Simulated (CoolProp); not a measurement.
A single-stage vapour-compression cycle with the fluid: evaporating at 197.15 K (dew point), condensing at 250.15 K (bubble point), superheat 5 K, subcooling 8 K, compressor efficiency 0.7, no pressure losses. The same conditions are run with several fluids, on thermodynamics alone (safety and materials aside).

Model: reference Helmholtz-energy equation of state of each fluid (R22: Kamei 1995; CHF3 (R23): Penoncello 2003; R13: Platzer 1990; hydrogen sulfide: Lemmon 2006; R143a: Lemmon and Jacobsen 2000), in CoolProp. The equations of Platzer and Polt are older, rougher fits.

```csv
fluid,cooling COP,pressure ratio,discharge temperature (K),refrigerating effect (kJ/kg),volumetric capacity (kJ/m³)
R22,2.17,15.9,358.1,209,149
CHF3 (R23),2.05,8.95,335.8,178,1110
R13,2.08,7.79,300.0,106,929
hydrogen sulfide,2.05,11.6,435.0,479,418
R143a,2.20,13.7,309.1,190,198
```
